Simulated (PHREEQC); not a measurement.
Predominance of Ca at 25 °C: total Ca 3e-05 mol/kgw, in an inert sodium salt; pH is set by adding NaOH or an inert acid, and the ionic strength runs from 0.10 to 0.72 mol/kgw over the map. No CO2 enters from the air. The second axis is log10 of total P in mol/kgw; Ca is present as Ca, under 0.21 atm of O2. The run lets Portlandite, Hydroxyapatite precipitate or redissolve, and no other solid.  Each point names the form that holds most of the Ca.

Model: ion-association model, wateq4f.dat, run in PHREEQC.

```
log total P | pH from 1 to 13 in steps of 0.75
  -1.2 | A  A  A  A  A  A  A  A  C  C  B  B  B  B  B  B  B
 -1.62 | A  A  A  A  A  A  A  A  A  B  B  B  B  B  B  B  B
 -2.03 | A  A  A  A  A  A  A  A  A  A  B  B  B  B  B  B  B
 -2.45 | A  A  A  A  A  A  A  A  A  A  B  B  B  B  B  B  B
 -2.87 | A  A  A  A  A  A  A  A  A  A  B  B  B  B  B  B  B
 -3.28 | A  A  A  A  A  A  A  A  A  A  A  B  B  B  B  B  B
  -3.7 | A  A  A  A  A  A  A  A  A  A  A  B  B  B  B  B  B
 -4.12 | A  A  A  A  A  A  A  A  A  A  A  B  B  B  B  B  B
 -4.53 | A  A  A  A  A  A  A  A  A  A  A  A  B  B  B  B  B
 -4.95 | A  A  A  A  A  A  A  A  A  A  A  A  A  B  B  B  B
 -5.37 | A  A  A  A  A  A  A  A  A  A  A  A  A  A  A  A  A
 -5.78 | A  A  A  A  A  A  A  A  A  A  A  A  A  A  A  A  A
  -6.2 | A  A  A  A  A  A  A  A  A  A  A  A  A  A  A  A  A
```

Key: A = Ca+2, B = Hydroxyapatite (solid), C = CaHPO4 (aq).

Phases and species missing from the database can't appear, and slow reactions may keep a real system off this map. H3PO4, which wateq4f.dat lacks, is added to it with the constant of phreeqc.dat.
